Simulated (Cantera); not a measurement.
Charge: 1 mol Al₂O₃, 0.46 mol MgO, 2.4 mol N₂, held at 2225 K and 825 Torr.

Equilibrium computed with Cantera from the NASA thermochemical tables; the gas is ideal and each condensed phase is pure. Candidate condensed phases: Al, AlN, Al₂O₃, Mg, MgAl₂O₄, MgO; 20 gas species. Mutual solubility and eutectic melting of coexisting phases are not modelled. Condensed phases not in the tables: alloys, solid solutions and most ternary compounds. Equilibrium is a limit: real reactors are often held back by kinetics, nucleation or transport.

Base state: N₂ 1.000, Mg 2.79e-5, NO 2.45e-5 (mole fractions); condensed: Al₂O₃(s) + MgAl₂O₄(s).

Q: What changes in the equilibrium state with this change: pressure from 825 Torr to 0.210 Torr?

A: 
```json
[
 {"species": "N₂", "before": "1.000", "after": "0.917"},
 {"species": "Mg", "before": "2.79e-5", "after": "0.0474"},
 {"species": "O", "before": "2.26e-6", "after": "0.0205"},
 {"species": "O₂", "before": "5.59e-7", "after": "0.0117"},
 {"species": "AlO", "before": "2.05e-8", "after": "5.30e-5"},
 {"species": "MgO", "before": "6.64e-8", "after": "0.000261"},
 {"species": "NO", "before": "2.45e-5", "after": "0.00341"},
 {"species": "Al₂O₃(s), mol", "before": "0.540", "after": "0.664"},
 {"species": "MgAl₂O₄(s), mol", "before": "0.460", "after": "0.336"}
]
```
